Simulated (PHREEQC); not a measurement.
PHREEQC input (ion-association model, wateq4f.dat):

```
SOLUTION 1
  temp 20
  units mol/kgw
  pH 7 charge
  S(6) 0.0025
  Fe(2) 0.0025
  Cl 0.1995
  Ni 0.096
END
```

Output (species under 1e-08 mol/kgw left out):

```
Initial solution 1.

-----------------------------Solution composition------------------------------

	Elements           Molality       Moles

	Cl                1.995e-01   1.995e-01
	Fe(2)             2.500e-03   2.500e-03
	Ni                9.600e-02   9.600e-02
	S(6)              2.500e-03   2.500e-03

----------------------------Description of solution----------------------------

                                       pH  =   2.241      Charge balance
                                       pe  =   4.000
                        Activity of water  =   0.995
                 Ionic strength (mol/kgw)  =   2.693e-01
                       Mass of water (kg)  =   1.000e+00
                 Total alkalinity (eq/kg)  =  -7.500e-03
                       Temperature (°C)  =  20.00
                  Electrical balance (eq)  =   6.680e-14
 Percent error, 100*(Cat-|An|)/(Cat+|An|)  =   0.00
                               Iterations  =  10
                                  Total H  = 1.110199e+02
                                  Total O  = 5.551622e+01

----------------------------Distribution of species----------------------------

                                               Log       Log       Log    mole V
   Species          Molality    Activity  Molality  Activity     Gamma  cm³/mol

   H+              7.298e-03   5.748e-03    -2.137    -2.241    -0.104      0.00
   H2O             5.551e+01   9.951e-01     1.744    -0.002     0.000     18.05
Cl            1.995e-01
   Cl-             1.824e-01   1.261e-01    -0.739    -0.899    -0.160     (0)
   NiCl+           1.033e-02   7.627e-03    -1.986    -2.118    -0.132     (0)
   NiCl2           3.281e-03   3.491e-03    -2.484    -2.457     0.027     (0)
   FeCl+           1.678e-04   1.210e-04    -3.775    -3.917    -0.142     (0)
Fe(2)         2.500e-03
   Fe+2            2.301e-03   6.953e-04    -2.638    -3.158    -0.520     (0)
   FeCl+           1.678e-04   1.210e-04    -3.775    -3.917    -0.142     (0)
   FeSO4           2.998e-05   3.190e-05    -4.523    -4.496     0.027     (0)
   FeHSO4+         1.611e-06   1.189e-06    -5.793    -5.925    -0.132     (0)
Ni            9.600e-02
   Ni+2            8.119e-02   2.409e-02    -1.091    -1.618    -0.528     (0)
   NiCl+           1.033e-02   7.627e-03    -1.986    -2.118    -0.132     (0)
   NiCl2           3.281e-03   3.491e-03    -2.484    -2.457     0.027     (0)
   NiSO4           1.196e-03   1.273e-03    -2.922    -2.895     0.027     (0)
   Ni(SO4)2-2      6.814e-08   2.022e-08    -7.167    -7.694    -0.528     (0)
S(6)          2.500e-03
   NiSO4           1.196e-03   1.273e-03    -2.922    -2.895     0.027     (0)
   SO4-2           1.072e-03   2.831e-04    -2.970    -3.548    -0.578     (0)
   HSO4-           2.002e-04   1.422e-04    -3.698    -3.847    -0.149     (0)
   FeSO4           2.998e-05   3.190e-05    -4.523    -4.496     0.027     (0)
   FeHSO4+         1.611e-06   1.189e-06    -5.793    -5.925    -0.132     (0)
   Ni(SO4)2-2      6.814e-08   2.022e-08    -7.167    -7.694    -0.528     (0)

------------------------------Saturation indices-------------------------------

  Phase               SI** log IAP   log K(293 K,   1 atm)

  Bunsenite        -9.89      2.86   12.75  NiO
  H2(g)           -12.48    -15.61   -3.13  H2
  H2O(g)           -1.64     -0.00    1.64  H2O
  Melanterite      -4.45     -6.72   -2.27  FeSO4:7H2O
  Morenosite       -2.78     -5.18   -2.40  NiSO4:7H2O
  Ni(OH)2          -7.56      2.86   10.42  Ni(OH)2
  Ni4(OH)6SO4     -28.59      3.41   32.00  Ni4(OH)6SO4
  O2(g)           -59.95    -62.81   -2.85  O2
  Retgersite       -3.13     -5.18   -2.05  NiSO4:6H2O

**For a gas, SI = log10(fugacity). Fugacity = pressure * phi / 1 atm.
  For ideal gases, phi = 1.
```

No solid was allowed to form. Species that the database lacks are ignored. Rows of some solids may be left out of the saturation table. The pe isn't typed and stays at its default of 4, so the indices of metals, sulfur and redox gases mean little.
